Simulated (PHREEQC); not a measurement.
PHREEQC input (ion-association model, phreeqc.dat):

```
SOLUTION 1
  temp 25
  units mol/kgw
  pH 7 charge
  C(4) 0.23
  Na 0.23
END
```

Output (species under 1e-08 mol/kgw left out):

```
Initial solution 1.

-----------------------------Solution composition------------------------------

	Elements           Molality       Moles

	C(4)              2.300e-01   2.300e-01
	Na                2.300e-01   2.300e-01

----------------------------Description of solution----------------------------

                                       pH  =   7.899      Charge balance
                                       pe  =   4.000
    Specific Conductance (µS/cm,  25°C)  = 15821
                        Density (g/cm³)  =   1.01089
                               Volume (L)  =   1.00827
                        Activity of water  =   0.992
                 Ionic strength (mol/kgw)  =   2.164e-01
                       Mass of water (kg)  =   1.000e+00
                 Total alkalinity (eq/kg)  =   2.300e-01
                       Total CO2 (mol/kg)  =   2.300e-01
                       Temperature (°C)  =  25.00
                  Electrical balance (eq)  =   2.204e-13
 Percent error, 100*(Cat-|An|)/(Cat+|An|)  =   0.00
                               Iterations  =   6
                                  Total H  = 1.112340e+02
                                  Total O  = 5.619202e+01

----------------------------Distribution of species----------------------------

                                               Log       Log       Log    mole V
   Species          Molality    Activity  Molality  Activity     Gamma  cm³/mol

   OH-             1.137e-06   7.965e-07    -5.944    -6.099    -0.155     -3.46
   H+              1.587e-08   1.261e-08    -7.799    -7.899    -0.100      0.00
   H2O             5.551e+01   9.924e-01     1.744    -0.003     0.000     18.07
C(4)          2.300e-01
   HCO3-           2.084e-01   1.545e-01    -0.681    -0.811    -0.130     25.59
   NaHCO3          1.319e-02   1.387e-02    -1.880    -1.858     0.022      1.80
   CO2             4.200e-03   4.414e-03    -2.377    -2.355     0.022     34.43
   NaCO3-          2.297e-03   1.707e-03    -2.639    -2.768    -0.129      0.39
   CO3-2           1.902e-03   5.745e-04    -2.721    -3.241    -0.520     -3.53
   (CO2)2          3.403e-07   3.577e-07    -6.468    -6.447     0.022     68.87
Na            2.300e-01
   Na+             2.145e-01   1.596e-01    -0.669    -0.797    -0.128     -0.91
   NaHCO3          1.319e-02   1.387e-02    -1.880    -1.858     0.022      1.80
   NaCO3-          2.297e-03   1.707e-03    -2.639    -2.768    -0.129      0.39

------------------------------Saturation indices-------------------------------

  Phase               SI** log IAP   log K(298 K,   1 atm)

  CO2(g)           -0.89     -2.36   -1.47  CO2
  H2(g)           -23.85    -26.95   -3.10  H2
  H2O(g)           -1.51     -0.00    1.50  H2O
  O2(g)           -35.60    -38.49   -2.89  O2

**For a gas, SI = log10(fugacity). Fugacity = pressure * phi / 1 atm.
  For ideal gases, phi = 1.
```

Precipitation was switched off in this run. Rows of some solids may be left out of the saturation table. The pe isn't typed and stays at its default of 4, so the indices of metals, sulfur and redox gases mean little.
